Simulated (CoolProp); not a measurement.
n-dodecane at 293.15 K and 5.26 MPa is throttled through a valve to 2.04 MPa with no heat exchange. Each further row changes one setting.

Model: reference Helmholtz-energy equation of state, Lemmon 2004, in CoolProp. It is a short technical equation, of lower accuracy than the large ones.

```tsv
case	temperature change (K)	final density (kg/m³)
as stated	___	750
outlet pressure 0.612 MPa	___	748
outlet pressure 2.65 MPa	___	750
```

Task: Complete the blanks.

Result: 
- as stated, temperature change (K): +1.4
- outlet pressure 0.612 MPa, temperature change (K): +2.0
- outlet pressure 2.65 MPa, temperature change (K): +1.1
